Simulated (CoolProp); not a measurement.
A single-stage vapour-compression cycle with the fluid: evaporating at 222.15 K (dew point), condensing at 244.15 K (bubble point), superheat 10 K, subcooling 0 K, compressor efficiency 0.6, no pressure losses. The same conditions are run with several fluids, on thermodynamics alone (safety and materials aside).

Model: reference Helmholtz-energy equation of state of each fluid (propylene: Lemmon 2013; R227EA: Lemmon 2016; ethane: Bücker 2006; CHF3 (R23): Penoncello 2003; ethylene: Smukala 2000; vinyl chloride: Thol 2022), in CoolProp.

### Question
Rank propylene, R227EA, ethane, CHF3 (R23), ethylene, vinyl chloride by cooling COP, highest first.

### Answer
R227EA (5.56), propylene (5.52), vinyl chloride (5.46), ethane (5.24), CHF3 (R23) (5.19), ethylene (4.90)

```csv
fluid,pressure ratio,discharge temperature (K),refrigerating effect (kJ/kg),volumetric capacity (kJ/m³)
propylene,2.54,286.8,407,791
R227EA,3.33,265.7,130,197
ethane,2.06,283.1,388,3540
CHF3 (R23),2.27,288.8,189,3470
ethylene,1.94,286.9,340,5910
vinyl chloride,3.20,314.0,360,191
```
